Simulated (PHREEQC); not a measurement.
PHREEQC input (ion-association model, wateq4f.dat):

```
SOLUTION 1
  temp 25
  units mg/L
  pH 3.24
  pe 8.9
  Na 36.5
  K 338
  Ca 38.7
  Mg 40
  Cl 60.2
  S(6) 840 as SO4
  F 0.0721
  Fe(3) 26.1
END
```

Output (species under 1e-10 mol/kgw left out):

```
Initial solution 1.

-----------------------------Solution composition------------------------------

	Elements           Molality       Moles

	Ca                9.669e-04   9.669e-04
	Cl                1.700e-03   1.700e-03
	F                 3.800e-06   3.800e-06
	Fe(3)             4.680e-04   4.680e-04
	K                 8.656e-03   8.656e-03
	Mg                1.648e-03   1.648e-03
	Na                1.590e-03   1.590e-03
	S(6)              8.756e-03   8.756e-03

----------------------------Description of solution----------------------------

                                       pH  =   3.240
                                       pe  =   8.900
                        Activity of water  =   1.000
                 Ionic strength (mol/kgw)  =   2.454e-02
                       Mass of water (kg)  =   1.000e+00
                 Total alkalinity (eq/kg)  =  -1.653e-03
                       Temperature (°C)  =  25.00
                  Electrical balance (eq)  =  -1.621e-03
 Percent error, 100*(Cat-|An|)/(Cat+|An|)  =  -5.21
                               Iterations  =  11
                                  Total H  = 1.110135e+02
                                  Total O  = 5.554143e+01

----------------------------Distribution of species----------------------------

                                               Log       Log       Log    mole V
   Species          Molality    Activity  Molality  Activity     Gamma  cm³/mol

   H+              6.525e-04   5.754e-04    -3.185    -3.240    -0.055      0.00
   H2O             5.551e+01   9.996e-01     1.744    -0.000     0.000     18.07
Ca            9.669e-04
   Ca+2            6.717e-04   3.776e-04    -3.173    -3.423    -0.250     (0)
   CaSO4           2.940e-04   2.957e-04    -3.532    -3.529     0.002     (0)
   CaHSO4+         1.159e-06   9.968e-07    -5.936    -6.001    -0.065     (0)
   CaF+            8.137e-10   7.050e-10    -9.090    -9.152    -0.062     (0)
Cl            1.700e-03
   Cl-             1.700e-03   1.456e-03    -2.770    -2.837    -0.067     (0)
   FeCl+2          4.294e-07   2.391e-07    -6.367    -6.621    -0.254     (0)
   FeCl2+          1.807e-09   1.555e-09    -8.743    -8.808    -0.065     (0)
F             3.800e-06
   FeF+2           3.318e-06   1.848e-06    -5.479    -5.733    -0.254     (0)
   F-              2.505e-07   2.144e-07    -6.601    -6.669    -0.068     (0)
   HF              1.840e-07   1.850e-07    -6.735    -6.733     0.002     (0)
   FeF2+           1.826e-08   1.577e-08    -7.739    -7.802    -0.064     (0)
   MgF+            1.015e-08   8.741e-09    -7.994    -8.058    -0.065     (0)
   CaF+            8.137e-10   7.050e-10    -9.090    -9.152    -0.062     (0)
   NaF             1.649e-10   1.658e-10    -9.783    -9.780     0.002     (0)
Fe(3)         4.680e-04
   FeSO4+          2.710e-04   2.341e-04    -3.567    -3.631    -0.064     (0)
   FeOH+2          1.095e-04   6.101e-05    -3.960    -4.215    -0.254     (0)
   Fe(OH)2+        4.053e-05   3.509e-05    -4.392    -4.455    -0.063     (0)
   Fe(SO4)2-       2.336e-05   2.010e-05    -4.632    -4.697    -0.065     (0)
   Fe+3            1.687e-05   5.439e-06    -4.773    -5.264    -0.491     (0)
   FeF+2           3.318e-06   1.848e-06    -5.479    -5.733    -0.254     (0)
   Fe2(OH)2+4      1.112e-06   1.002e-07    -5.954    -6.999    -1.045     (0)
   FeHSO4+2        6.583e-07   3.607e-07    -6.182    -6.443    -0.261     (0)
   FeCl+2          4.294e-07   2.391e-07    -6.367    -6.621    -0.254     (0)
   Fe3(OH)4+5      3.155e-08   7.344e-10    -7.501    -9.134    -1.633     (0)
   FeF2+           1.826e-08   1.577e-08    -7.739    -7.802    -0.064     (0)
   Fe(OH)3         7.809e-09   7.853e-09    -8.107    -8.105     0.002     (0)
   FeCl2+          1.807e-09   1.555e-09    -8.743    -8.808    -0.065     (0)
K             8.656e-03
   K+              8.426e-03   7.216e-03    -2.074    -2.142    -0.067     (0)
   KSO4-           2.298e-04   1.990e-04    -3.639    -3.701    -0.063     (0)
Mg            1.648e-03
   Mg+2            1.083e-03   6.172e-04    -2.965    -3.210    -0.244     (0)
   MgSO4           5.646e-04   5.678e-04    -3.248    -3.246     0.002     (0)
   MgF+            1.015e-08   8.741e-09    -7.994    -8.058    -0.065     (0)
Na            1.590e-03
   Na+             1.559e-03   1.344e-03    -2.807    -2.871    -0.064     (0)
   NaSO4-          3.054e-05   2.644e-05    -4.515    -4.578    -0.063     (0)
   NaF             1.649e-10   1.658e-10    -9.783    -9.780     0.002     (0)
S(6)          8.756e-03
   SO4-2           7.063e-03   3.925e-03    -2.151    -2.406    -0.255     (0)
   MgSO4           5.646e-04   5.678e-04    -3.248    -3.246     0.002     (0)
   CaSO4           2.940e-04   2.957e-04    -3.532    -3.529     0.002     (0)
   FeSO4+          2.710e-04   2.341e-04    -3.567    -3.631    -0.064     (0)
   HSO4-           2.549e-04   2.196e-04    -3.594    -3.658    -0.065     (0)
   KSO4-           2.298e-04   1.990e-04    -3.639    -3.701    -0.063     (0)
   NaSO4-          3.054e-05   2.644e-05    -4.515    -4.578    -0.063     (0)
   Fe(SO4)2-       2.336e-05   2.010e-05    -4.632    -4.697    -0.065     (0)
   CaHSO4+         1.159e-06   9.968e-07    -5.936    -6.001    -0.065     (0)
   FeHSO4+2        6.583e-07   3.607e-07    -6.182    -6.443    -0.261     (0)

------------------------------Saturation indices-------------------------------

  Phase               SI** log IAP   log K(298 K,   1 atm)

  Brucite         -13.57      3.27   16.84  Mg(OH)2
  Epsomite         -3.48     -5.62   -2.14  MgSO4:7H2O
  Fe(OH)2.7Cl.3     5.67      2.63   -3.04  Fe(OH)2.7Cl0.3
  Fe(OH)3(a)       -0.44      4.46    4.89  Fe(OH)3
  Fluorite         -6.16    -16.76  -10.60  CaF2
  Goethite          5.46      4.46   -1.00  FeOOH
  Gypsum           -1.25     -5.83   -4.58  CaSO4:2H2O
  H2(g)           -24.28    -27.43   -3.15  H2
  H2O(g)           -1.51     -0.00    1.51  H2O
  Halite           -7.29     -5.71    1.58  NaCl
  Hematite         12.92      8.91   -4.01  Fe2O3
  Jarosite(ss)      6.28     -3.55   -9.83  (K0.77Na0.03H0.2)Fe3(SO4)2(OH)6
  Jarosite-K        5.90     -3.31   -9.21  KFe3(SO4)2(OH)6
  Jarosite-Na       1.24     -4.04   -5.28  NaFe3(SO4)2(OH)6
  JarositeH         0.98     -4.41   -5.39  (H3O)Fe3(SO4)2(OH)6
  Maghemite         2.52      8.91    6.39  Fe2O3
  Mirabilite       -7.04     -8.15   -1.11  Na2SO4:10H2O
  O2(g)           -34.63    -37.52   -2.89  O2
  Portlandite     -19.74      3.06   22.80  Ca(OH)2
  Thenardite       -7.97     -8.15   -0.18  Na2SO4

**For a gas, SI = log10(fugacity). Fugacity = pressure * phi / 1 atm.
  For ideal gases, phi = 1.
```

No solid was allowed to form. The solution is supersaturated, for example in Jarosite-K, Jarosite-Na, so a real one may precipitate; this is no full list. Fluoro complexes past AlF4- and FeF3 are missing from the database. Rows of some solids may be left out of the saturation table.
